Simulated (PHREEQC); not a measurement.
PHREEQC input (ion-association model, phreeqc.dat):

```
SOLUTION_MASTER_SPECIES
  Tma  Tma+  0  Tma  74.145  # tetramethylammonium, taken as a free cation
SOLUTION_SPECIES
  Tma+ = Tma+
    -log_k 0
    -gamma 4.0 0
SOLUTION 1
  temp 91
  units mmol/kgw
  pH 7 charge
  F 2.71
  Tma 0.05
  Si 0.26
  S(6) 0.83
END
```

Output (species under 1e-08 mol/kgw left out):

```
Initial solution 1.

-----------------------------Solution composition------------------------------

	Elements           Molality       Moles

	F                 2.710e-03   2.710e-03
	S(6)              8.300e-04   8.300e-04
	Si                2.600e-04   2.600e-04
	Tma               5.000e-05   5.000e-05

----------------------------Description of solution----------------------------

                                       pH  =   2.826      Charge balance
                                       pe  =   4.000
    Specific Conductance (µS/cm,  91°C)  = 1819
                        Density (g/cm³)  =   0.96473
                               Volume (L)  =   1.03673
                        Activity of water  =   1.000
                 Ionic strength (mol/kgw)  =   2.119e-03
                       Mass of water (kg)  =   1.000e+00
                 Total alkalinity (eq/kg)  =  -4.320e-03
                       Temperature (°C)  =  91.00
                  Electrical balance (eq)  =  -6.912e-19
 Percent error, 100*(Cat-|An|)/(Cat+|An|)  =  -0.00
                               Iterations  =   9
                                  Total H  = 1.110178e+02
                                  Total O  = 5.551058e+01

----------------------------Distribution of species----------------------------

                                               Log       Log       Log    mole V
   Species          Molality    Activity  Molality  Activity     Gamma  cm³/mol

   H+              1.578e-03   1.494e-03    -2.802    -2.826    -0.024      0.00
   H2O             5.551e+01   9.999e-01     1.744    -0.000     0.000     18.68
F             2.710e-03
   HF              2.401e-03   2.402e-03    -2.620    -2.619     0.000     14.04
   F-              3.034e-04   2.860e-04    -3.518    -3.544    -0.026     -3.34
   HF2-            2.999e-06   2.829e-06    -5.523    -5.548    -0.025     21.93
S(6)          8.300e-04
   SO4-2           4.913e-04   3.900e-04    -3.309    -3.409    -0.100     13.99
   HSO4-           3.387e-04   3.195e-04    -3.470    -3.496    -0.025     41.05
Si            2.600e-04
   H4SiO4          2.600e-04   2.601e-04    -3.585    -3.585     0.000     49.06
Tma           5.000e-05
   Tma+            5.000e-05   4.716e-05    -4.301    -4.326    -0.025     (0)

------------------------------Saturation indices-------------------------------

  Phase               SI** log IAP   log K(364 K,   1 atm)

  Chalcedony       -0.66     -3.58   -2.92  SiO2
  H2(g)           -13.92    -17.03   -3.12  H2
  H2O(g)           -0.15     -0.00    0.15  H2O
  O2(g)           -37.76    -40.87   -3.11  O2
  Quartz           -0.40     -3.58   -3.18  SiO2
  SiO2(a)          -1.32     -3.58   -2.27  SiO2

**For a gas, SI = log10(fugacity). Fugacity = pressure * phi / 1 atm.
  For ideal gases, phi = 1.
```

Precipitation was switched off in this run. (CH3)4N+ isn't in the database: it is added as a free cation with an ion size of 4 Å. Constants without temperature data keep their 25 °C values here. SiF6-2 is the database's only silicon fluoride. Rows of some solids may be left out of the saturation table. The pe isn't typed and stays at its default of 4, so the indices of metals, sulfur and redox gases mean little. Solids whose constants lack an enthalpy keep their 25 °C log K in the table.
